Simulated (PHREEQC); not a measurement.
Part of a PHREEQC output (ion-association model, phreeqc.dat) (species under 1e-09 mol/kgw left out):

```
Initial solution 1.

-----------------------------Solution composition------------------------------

	Elements           Molality       Moles

	B                 4.700e-06   4.700e-06
	F                 1.880e-02   1.880e-02
	Si                2.700e-03   2.700e-03

----------------------------Description of solution----------------------------

                                       pH  =   2.290      Charge balance
                                       pe  =   4.000
    Specific Conductance (µS/cm,  20°C)  = 1645
                        Density (g/cm³)  =   0.99850
                               Volume (L)  =   1.00195
                        Activity of water  =   1.000
                 Ionic strength (mol/kgw)  =   8.113e-03
                       Mass of water (kg)  =   1.000e+00
                 Total alkalinity (eq/kg)  =  -1.880e-02
                       Temperature (°C)  =  20.00
                  Electrical balance (eq)  =  -6.245e-17
 Percent error, 100*(Cat-|An|)/(Cat+|An|)  =  -0.00
                               Iterations  =   9
                                  Total H  = 1.110217e+02
                                  Total O  = 5.550685e+01

----------------------------Distribution of species----------------------------

                                               Log       Log       Log    mole V
   Species          Molality    Activity  Molality  Activity     Gamma  cm³/mol

   H+              5.570e-03   5.127e-03    -2.254    -2.290    -0.036      0.00
   H2O             5.551e+01   9.998e-01     1.744    -0.000     0.000     18.05
B             4.700e-06
   BF4-            2.242e-06   2.043e-06    -5.649    -5.690    -0.041     (0)
   H3BO3           2.120e-06   2.124e-06    -5.674    -5.673     0.001     38.83
   BF3OH-          2.457e-07   2.238e-07    -6.610    -6.650    -0.041     (0)
   BF2(OH)2-       9.172e-08   8.354e-08    -7.038    -7.078    -0.041     (0)
F             1.880e-02
   HF              3.047e-03   3.053e-03    -2.516    -2.515     0.001     12.26
   SiF6-2          2.542e-03   1.764e-03    -2.595    -2.754    -0.159     42.44
   F-              4.773e-04   4.340e-04    -3.321    -3.362    -0.041     -1.33
   HF2-            5.353e-06   4.876e-06    -5.271    -5.312    -0.041     21.86
   BF4-            2.242e-06   2.043e-06    -5.649    -5.690    -0.041     (0)
   BF3OH-          2.457e-07   2.238e-07    -6.610    -6.650    -0.041     (0)
   BF2(OH)2-       9.172e-08   8.354e-08    -7.038    -7.078    -0.041     (0)
Si            2.700e-03
   SiF6-2          2.542e-03   1.764e-03    -2.595    -2.754    -0.159     42.44
   H4SiO4          1.575e-04   1.578e-04    -3.803    -3.802     0.001     52.53

------------------------------Saturation indices-------------------------------

  Phase               SI** log IAP   log K(293 K,   1 atm)

  Chalcedony       -0.19     -3.80   -3.61  SiO2
  H2(g)           -12.62    -15.71   -3.09  H2
  H2O(g)           -1.63     -0.00    1.63  H2O
  O2(g)           -59.75    -62.60   -2.85  O2
  Quartz            0.25     -3.80   -4.06  SiO2
  SiO2(a)          -1.05     -3.80   -2.75  SiO2

**For a gas, SI = log10(fugacity). Fugacity = pressure * phi / 1 atm.
  For ideal gases, phi = 1.
```

**Question.** What share of the Si does its main species hold, and what mean charge does dissolved Si carry?

**Answer.** SiF6-2 holds 94 % of the Si; over all its species the charge per Si is -1.88.

No solid was allowed to form. The solution is supersaturated, for example in Quartz (slow to form), so a real one may precipitate; this is no full list. SiF6-2 is the database's only silicon fluoride. Real BF4- forms and hydrolyses slowly; the run takes it at equilibrium. Rows of some solids may be left out of the saturation table. The pe isn't typed and stays at its default of 4, so the indices of metals, sulfur and redox gases mean little. The printed conductance leaves out ions that have no diffusion coefficient in the database.
